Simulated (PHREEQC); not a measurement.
**Copper plating or etch bath: an equilibrium model**

A solution holds 0.0042 mol/kgw Cu(NO3)2 and 0.32 mol/kgw FeCl3, at 50 °C. Closed to the air; pH follows from the charge balance.

Equilibrium calculation in PHREEQC: ion-association model, phreeqc.dat.

### Question
Give the saturation index SI = log(IAP/K) of Goethite (FeOOH), Hematite (Fe2O3), before anything precipitates. Which could form?

### Answer
Goethite +4.38; Hematite +10.87. Supersaturated: Goethite, Hematite. (pH 1.80.)

Caution: at this ionic strength the ion-association model is outside its range; a Pitzer model would be the better tool where its parameters exist. Away from 25 °C the constants follow the database's enthalpies or fits; those with neither stay at their 25 °C values.

A positive SI says that a solid can form, not how fast.
